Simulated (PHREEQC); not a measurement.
PHREEQC input (Pitzer model, pitzer.dat):

```
SOLUTION 1
  temp 31
  units mol/kgw
  pH 7 charge
  C(4) 0.48
  Na 0.96
  Br 3.3
  K 3.3
END
```

Output (species under 1e-12 mol/kgw left out):

```
Initial solution 1.

-----------------------------Solution composition------------------------------

	Elements           Molality       Moles

	Br                3.300e+00   3.300e+00
	C(4)              4.800e-01   4.800e-01
	K                 3.300e+00   3.300e+00
	Na                9.600e-01   9.600e-01

----------------------------Description of solution----------------------------

                                       pH  =  11.441      Charge balance
                                       pe  =   4.000
    Specific Conductance (µS/cm,  31°C)  = 239124
                        Density (g/cm³)  =   1.27244
                               Volume (L)  =   1.13458
                        Activity of water  =   0.865
                 Ionic strength (mol/kgw)  =   4.734e+00
                       Mass of water (kg)  =   1.000e+00
                 Total alkalinity (eq/kg)  =   9.600e-01
                       Total CO2 (mol/kg)  =   4.800e-01
                       Temperature (°C)  =  31.00
                  Electrical balance (eq)  =  -3.205e-12
 Percent error, 100*(Cat-|An|)/(Cat+|An|)  =  -0.00
                               Iterations  =  17
                         Gamma iterations  =   5
                      Osmotic coefficient  =   1.00275
                         Density of water  =   0.99534
                                  Total H  = 1.110236e+02
                                  Total O  = 5.695180e+01

----------------------------Distribution of species----------------------------

                                                    MacInnes  MacInnes
                                MacInnes       Log       Log       Log    mole V
   Species          Molality    Activity  Molality  Activity     Gamma  cm³/mol

   OH-             5.581e-03   3.767e-03    -2.253    -2.424    -0.171      3.37
   H+              3.010e-12   3.622e-12   -11.521   -11.441     0.080      0.00
   H2O             5.551e+01   8.647e-01     1.744    -0.063     0.000     18.10
Br            3.300e+00
   Br-             3.300e+00   2.178e+00     0.519     0.338    -0.180     26.35
C(4)          4.800e-01
   CO3-2           4.744e-01   3.169e-02    -0.324    -1.499    -1.175      7.03
   HCO3-           5.581e-03   2.242e-03    -2.253    -2.649    -0.396     34.48
   CO2             1.173e-08   1.934e-08    -7.931    -7.714     0.217     34.72
K             3.300e+00
   K+              3.300e+00   2.003e+00     0.519     0.302    -0.217     11.62
Na            9.600e-01
   Na+             9.600e-01   6.928e-01    -0.018    -0.159    -0.142      1.09

------------------------------Saturation indices-------------------------------

  Phase               SI** log IAP   log K(304 K,   1 atm)

  CO2(g)           -6.18     -7.71   -1.54  CO2
  H2O(g)           -1.42     -0.06    1.35  H2O
  Kalicinite       -2.70    -12.64   -9.94  KHCO3
  Nahcolite        -2.36    -13.10  -10.74  NaHCO3
  Natron           -1.62     -2.45   -0.82  Na2CO3:10H2O
  Trona            -3.66    -15.04  -11.38  Na3H(CO3)2:2H2O

**For a gas, SI = log10(fugacity). Fugacity = pressure * phi / 1 atm.
  For ideal gases, phi = 1.
```

This is a speciation only: nothing precipitates in the calculation. Complexes and solids missing from the database can't appear. In brines, pH and single-ion activities rest on the MacInnes convention. Rows of some solids may be left out of the saturation table. The pe isn't typed and stays at its default of 4, so the indices of metals, sulfur and redox gases mean little.
